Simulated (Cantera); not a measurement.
**Reactions in the system Li-N-O**

Standard-state values (1 bar) from the NASA 1993 polynomials, evaluated with Cantera. Values are per mole of reaction as written; species without (g) are pure solids or liquids, kept so even where they would boil at 1 bar.

Li₂O + N₂(g) ⇌ N₂O(g) + 2 Li

```tsv
T (K)	ΔH° (kJ)	ΔS° (J/K)	ΔG° (kJ)	log10 K	condensed phases
1598	680.4	60.2	584.3	-19.10	Li₂O(s), Li(l)
1698	679.0	59.3	578.3	-17.79	Li₂O(s), Li(l)
1798	677.6	58.5	572.4	-16.63	Li₂O(s), Li(l)
1898	617.7	26.0	568.3	-15.64	Li₂O(l), Li(l)
1998	616.3	25.3	565.8	-14.79	Li₂O(l), Li(l)
```
